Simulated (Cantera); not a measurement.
Input (Python, Cantera) and output of one run.

```python
import numpy as np
import cantera as ct

gas_names = """
    Electron C C+ C- CF CF+ CF2 CF2+ CF3 CF3+ CF4 CH CH+ CHF3 CH2 CH2F2 CH3 CH3F CH4 C2 C2+ C2- C2F2
    C2F4 C2H C2HF C2H2,acetylene C2H2,vinylidene C2H3,vinyl C2H4 C2H5 C2H6 C3 C3H3,propargyl C3H4,allene
    C3H4,propyne C3H4,cyclo- C3H5,allyl C3H6,propylene C3H6,cyclo- C3H7,n-propyl C3H7,i-propyl C3H8 C4
    C4H2 C4H4,1,3-cyclo- C4H6,butadiene C4H6,2-butyne C4H6,cyclo- C4H8,1-butene C4H8,cis2-buten
    C4H8,tr2-butene C4H8,isobutene C4H8,cyclo- C4H9,n-butyl C4H9,i-butyl C4H9,s-butyl C4H9,t-butyl
    C4H10,isobutane C4H10,n-butane C5 C5H6,1,3cyclo- C5H8,cyclo- C5H10,1-pentene C5H10,cyclo-
    C5H11,pentyl C5H11,t-pentyl C5H12,n-pentane C5H12,i-pentane CH3C(CH3)2CH3 C6H2 C6H5,phenyl C6H6
    C6H10,cyclo- C6H12,1-hexene C6H12,cyclo- C6H13,n-hexyl C7H7,benzyl C7H8 C7H14,1-heptene
    C7H15,n-heptyl C7H16,n-heptane C8H8,styrene C8H10,ethylbenz C8H16,1-octene C8H17,n-octyl
    C8H18,isooctane C8H18,n-octane C9H19,n-nonyl C10H8,naphthale C10H21,n-decyl C12H9,o-bipheny
    C12H10,bipheny F F+ F- F2 H H+ H- HF H2 H2+ H2- H2F2 H3F3 H4F4 H5F5 H6F6 H7F7
""".split()
cond_names = """
    C(gr) C6H6(L) C7H8(L) C8H18(L),n-octa
""".split()


def load(file, names, dense=False):
    # The tables refer to 1 bar. Condensed volumes are neglected.
    table = {s.name: s for s in ct.Species.list_from_file(file)}
    out = []
    for n in names:
        d = dict(table[n].input_data)
        d["thermo"] = dict(d["thermo"], **{"reference-pressure": 1e5})
        if dense:
            d["equation-of-state"] = {"model": "constant-volume", "density": "1e6 g/cm^3"}
        out.append(ct.Species.from_dict(d))
    return out


gas = ct.Solution(thermo="ideal-gas", species=load("nasa_gas.yaml", gas_names))
cond = {s.name: ct.Solution(thermo="fixed-stoichiometry", species=[s], name=s.name)
        for s in load("nasa_condensed.yaml", cond_names, dense=True)}
atoms = {
    'toluene': {'C': 7, 'H': 8},
    'H2': {'H': 2},
    'HF': {'H': 1, 'F': 1},
}
top_T = {'C(gr)': 4500}  # K; cautious upper limits of use, not melting points


def equilibrate(T, P, feed):
    n = {}
    for name, mol in feed.items():
        for a, k in atoms[name].items():
            n[a] = n.get(a, 0.0) + k * mol
    gas.TPX = T, P, n
    mass = sum(n.values()) * gas.mean_molecular_weight
    gas.equilibrate("TP")
    valid = [c for c in cond.values() if c.min_temp <= T <= top_T.get(c.name, c.max_temp)]
    mix = ct.Mixture([(gas, mass / gas.mean_molecular_weight)] + [(c, 0.0) for c in valid])
    mix.T, mix.P = T, P
    mix.equilibrate("TP", solver="vcs", rtol=1e-11, max_steps=5000)
    return mix


results = []
feed = {'toluene': 1, 'H2': 1.3, 'HF': 0.0057}  # mol
P = 133.322  # Pa
for T in [2000, 2250, 2500, 2750, 3000, 3250, 3500, 3750, 4000, 4250, 4500, 4750, 5000]:
    mix = equilibrate(T, P, feed)
    results.append((T, P, feed, dict(zip(mix.species_names, mix.species_moles))))

top = {s: max(r[3][s] / sum(r[3][g] for g in gas_names) for r in results) for s in gas_names}
cols = sorted((s for s in top if top[s] > 1e-06), key=lambda s: -top[s])[:6]
seen = [c for c in cond_names if any(r[3].get(c, 0) > 1e-12 for r in results)]
print("log10 of partial pressures in bar; condensed amounts in mol")
print(f"{'T/K':>10s}" + "".join(f"{s[:9]:>10s}" for s in cols + seen))
for T, P, feed, n in results:
    ng = sum(n[g] for g in gas_names)
    print(f"{T:10.4g}" + "".join(f"{np.log10(max(n[s] / ng * P / 1e5, 1e-99)):10.3f}" for s in cols)
          + "".join(f"{n.get(c, 0):10.4g}" for c in seen))
```

It prints:

```
log10 of partial pressures in bar; condensed amounts in mol
       T/K        H2         H         C        C3        C2       C2H     C(gr)
      2000    -2.895    -4.236   -10.517   -10.557   -11.630    -9.079     6.992
      2250    -2.965    -3.612    -8.439    -8.187    -9.242    -7.488     6.968
      2500    -3.173    -3.186    -6.779    -6.304    -7.339    -6.296     6.908
      2750    -3.620    -2.975    -5.423    -4.773    -5.787    -5.461      6.46
      3000    -4.388    -2.996    -4.359    -3.698    -4.627    -5.094         0
      3250    -5.027    -3.007    -3.816    -3.861    -4.359    -5.491         0
      3500    -5.648    -3.053    -3.455    -4.319    -4.341    -6.079         0
      3750    -6.173    -3.085    -3.316    -5.236    -4.672    -6.927         0
      4000    -6.591    -3.093    -3.286    -6.315    -5.146    -7.833         0
      4250    -6.950    -3.095    -3.279    -7.326    -5.603    -8.667         0
      4500    -7.268    -3.095    -3.277    -8.238    -6.018    -9.415         0
      4750    -7.552    -3.095    -3.277    -9.058    -6.392   -10.088         0
      5000    -7.808    -3.096    -3.278    -9.798    -6.731   -10.696         0
```

Method: chemical equilibrium by Gibbs-energy minimisation in Cantera with the NASA 1993 tables (ideal gas, pure condensed phases).
